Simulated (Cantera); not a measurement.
**Premixed flame**

A freely propagating, adiabatic, planar premixed flame of C2H6 : O2 : N2 = 1 : 3.7 : 11 (molar parts), equivalence ratio 0.95, unburnt at 448 K and 7500 Torr; mixture-averaged transport, grid criteria slope 0.08 and curve 0.16, no radiation.

Cantera simulation using GRI-Mech 3.0 (53 species, 325 reactions); the numbers are that mechanism's predictions, not measurements. Burning velocities carry a grid error of a few per cent, more on coarse grids.

```csv
z (mm),T (K),u (m/s),x C2H6,x O2,x NO,x CO2,x C2H,x OH
-0.119,448,0.649,0.0637,0.235,<1e-8,3.27e-7,<1e-8,<1e-8
-0.0795,450,0.652,0.0636,0.235,<1e-8,6.46e-6,<1e-8,<1e-8
-0.0597,459,0.666,0.0633,0.234,<1e-8,4.78e-5,<1e-8,<1e-8
-0.0398,528,0.772,0.0617,0.227,1.08e-7,0.000609,<1e-8,<1e-8
-0.0199,972,1.46,0.0447,0.182,2.59e-6,0.00748,<1e-8,4.36e-6
-0.00994,1448,2.22,0.0194,0.131,9.35e-6,0.0191,2.64e-8,0.000173
0,1914,2.98,0.00114,0.0770,1.99e-5,0.0384,2.19e-6,0.00230
0.00994,2139,3.32,2.26e-6,0.0471,3.40e-5,0.0594,1.76e-6,0.00714
0.0199,2238,3.45,<1e-8,0.0358,4.67e-5,0.0748,1.03e-7,0.00950
0.0398,2348,3.59,<1e-8,0.0279,6.58e-5,0.0898,<1e-8,0.00989
0.0795,2451,3.72,<1e-8,0.0225,9.69e-5,0.0999,<1e-8,0.00874
0.159,2518,3.81,<1e-8,0.0191,0.000150,0.106,<1e-8,0.00748
0.318,2545,3.84,<1e-8,0.0176,0.000243,0.109,<1e-8,0.00693
```
x: mole fraction of selected species; z is measured from the peak of heat release.

```yaml
laminar_burning_velocity: 64.8 cm/s
thermal_thickness: 0.0398 mm
peak x(C2H): 3.39e-6
peak x(OH): 0.0100
grid_points: 161
```
